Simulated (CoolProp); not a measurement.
The fluid at 298.15 K and 0.61 MPa expands adiabatically to 0.0946 MPa with isentropic efficiency 0.8. The same conditions are run with several fluids, on thermodynamics alone (safety and materials aside).

The numbers come from the reference Helmholtz-energy equation of state of each fluid (chlorine: Thol 2021; R1123: Akasaka 2020; methane: Setzmann 1991; R22: Kamei 1995) in CoolProp.

```tsv
fluid	work (kJ/kg)	final temperature (K)	final phase	final density (kg/m³)
chlorine	41.3	237.6	two-phase, vapour fraction 0.930	3.74
R1123	38.0	243.3	gas	3.92
methane	184	210.7	gas	0.871
R22	34.5	230.9	two-phase, vapour fraction 0.999	4.42
```
